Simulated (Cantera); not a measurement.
Standard-state values (1 bar) from the NASA 1993 polynomials, evaluated with Cantera. Values are per mole of reaction as written; species without (g) are pure solids or liquids, kept so even where they would boil at 1 bar.

HgO + 2 NH3(g) → Hg + 6 H(g) + N2O(g)

```json
[
 {"T (K)": "473", "ΔH° (kJ)": "1584.5", "ΔS° (J/K)": "561.2", "ΔG° (kJ)": "1319.1", "log10 K": "-145.67"},
 {"T (K)": "498", "ΔH° (kJ)": "…", "ΔS° (J/K)": "…", "ΔG° (kJ)": "…", "log10 K": "…"},
 {"T (K)": "523", "ΔH° (kJ)": "1587.7", "ΔS° (J/K)": "567.4", "ΔG° (kJ)": "1290.9", "log10 K": "-128.93"},
 {"T (K)": "548", "ΔH° (kJ)": "…", "ΔS° (J/K)": "…", "ΔG° (kJ)": "…", "log10 K": "…"},
 {"T (K)": "573", "ΔH° (kJ)": "…", "ΔS° (J/K)": "…", "ΔG° (kJ)": "…", "log10 K": "…"},
 {"T (K)": "598", "ΔH° (kJ)": "1592.0", "ΔS° (J/K)": "575.2", "ΔG° (kJ)": "1248.0", "log10 K": "-109.01"}
]
```

Q: Complete the blanks.

A: 
- 498, ΔH° (kJ): 1586.1
- 498, ΔS° (J/K): 564.4
- 498, ΔG° (kJ): 1305.0
- 498, log10 K: -136.88
- 548, ΔH° (kJ): 1589.2
- 548, ΔS° (J/K): 570.2
- 548, ΔG° (kJ): 1276.7
- 548, log10 K: -121.69
- 573, ΔH° (kJ): 1590.6
- 573, ΔS° (J/K): 572.8
- 573, ΔG° (kJ): 1262.4
- 573, log10 K: -115.08
